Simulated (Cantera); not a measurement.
An adiabatic, constant-volume homogeneous reactor starts with C3H8 : O2 : N2 : CO2 = 1 : 4.17 : 17.5 : 2.6 (molar parts), equivalence ratio 1.2, at 950 K and 0.326 atm. Integrator tolerance rtol = 1e-08.

Computed with Cantera and GRI-Mech 3.0 (53 species, 325 reactions). GRI-Mech 3.0 was tuned for natural gas; its chemistry of propane as a main component is partial and can be far from experiment. Below about 1000 K GRI-Mech 3.0 lacks low-temperature oxidation paths.

Problem. What does this change do: initial temperature 950 to 1175 K?

Solution. 
```json
[
 {"quantity": "temperature at 0.100 s", "before": "950 K", "after": "2587 K"},
 {"quantity": "equilibrium temperature", "before": "2517 K", "after": "2587 K"},
 {"quantity": "x(C3H8) at 0.100 s", "before": "0.0395 (gas-phase equilibrium <1e-12)", "after": "<1e-12 (gas-phase equilibrium <1e-12)"},
 {"quantity": "x(O2) at 0.100 s", "before": "0.165 (gas-phase equilibrium 0.00640)", "after": "0.0102 (gas-phase equilibrium 0.0102)"},
 {"quantity": "x(CO2) at 0.100 s", "before": "0.103 (gas-phase equilibrium 0.134)", "after": "0.123 (gas-phase equilibrium 0.123)"},
 {"quantity": "x(CH2) at 0.100 s", "before": "<1e-12 (gas-phase equilibrium <1e-12)", "after": "<1e-12 (gas-phase equilibrium <1e-12)"},
 {"quantity": "x(C2H6) at 0.100 s", "before": "2.40e-6 (gas-phase equilibrium <1e-12)", "after": "<1e-12 (gas-phase equilibrium <1e-12)"},
 {"quantity": "x(H2O2) at 0.100 s", "before": "5.80e-7 (gas-phase equilibrium 7.39e-8)", "after": "9.48e-8 (gas-phase equilibrium 9.48e-8)"},
 {"quantity": "x(CH2O) at 0.100 s", "before": "4.67e-6 (gas-phase equilibrium 2.86e-10)", "after": "3.11e-10 (gas-phase equilibrium 3.11e-10)"},
 {"quantity": "time of steepest temperature rise", "before": "not reached", "after": "19.5 ms"}
]
```
